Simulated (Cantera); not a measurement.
Mixture: C2H4 : O2 : N2 = 1 : 5.17 : 19.4 (molar parts), equivalence ratio 0.58, at 9.87 atm, adiabatic and at constant volume. Ignition delay is the time to a rise of 400 K.

Detailed kinetics in Cantera: GRI-Mech 3.0 (53 species, 325 reactions). GRI-Mech 3.0 was tuned for natural gas; its chemistry of ethylene as a main component is partial and can be far from experiment.

**Question.** What does this change do: O2 5.17 to 2 parts?

**Answer.** 
| quantity | before | after |
|---|---|---|
| delay at 1250 K | 0.296 ms | 0.381 ms |
| delay at 1350 K | 37.1 µs | 42.1 µs |
| delay at 1450 K | 9.51 µs | 11.1 µs |
| delay at 1550 K | 4.58 µs | 5.68 µs |
| delay at 1650 K | 2.80 µs | 3.64 µs |
| apparent activation energy between 1550 and 1650 K | 110 kJ/mol | 95 kJ/mol |
Where the delays flatten at high temperature, the 400 K rule measures the pace of heat release, not the induction time.

**Question.** What does this change do: constant pressure in place of constant volume?

**Answer.** 
| quantity | before | after |
|---|---|---|
| delay at 1250 K | 0.296 ms | 0.300 ms |
| delay at 1350 K | 37.1 µs | 38.4 µs |
| delay at 1450 K | 9.51 µs | 10.1 µs |
| delay at 1550 K | 4.58 µs | 4.95 µs |
| delay at 1650 K | 2.80 µs | 3.04 µs |
| apparent activation energy between 1550 and 1650 K | 110 kJ/mol | 100 kJ/mol |

**Question.** What does this change do: N2 19.4 to 39 parts?

**Answer.** 
```csv
quantity,before,after
delay at 1250 K,0.296 ms,0.407 ms
delay at 1350 K,37.1 µs,47.1 µs
delay at 1450 K,9.51 µs,13.6 µs
delay at 1550 K,4.58 µs,7.06 µs
delay at 1650 K,2.80 µs,4.47 µs
apparent activation energy between 1550 and 1650 K,110 kJ/mol,97 kJ/mol
```
Where the delays flatten at high temperature, the 400 K rule measures the pace of heat release, not the induction time.
